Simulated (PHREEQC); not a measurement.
Solution (20 °C): 0.088 mol/kgw CuCl2, 0.00011 mol/kgw HCl and 0.13 mol/kgw FeCl3. Closed to the air; pH follows from the charge balance.

The numbers come from PHREEQC with the ion-association model, phreeqc.dat.

**Question.** Give the saturation index SI = log(IAP/K) of Fe(OH)3(a) (Fe(OH)3), Goethite (FeOOH), Hematite (Fe2O3), before anything precipitates. Which could form?

**Answer.** Fe(OH)3(a) -1.57; Goethite +4.15; Hematite +10.28. Supersaturated: Goethite, Hematite. (pH 2.02.)

A positive SI says that a solid can form, not how fast.
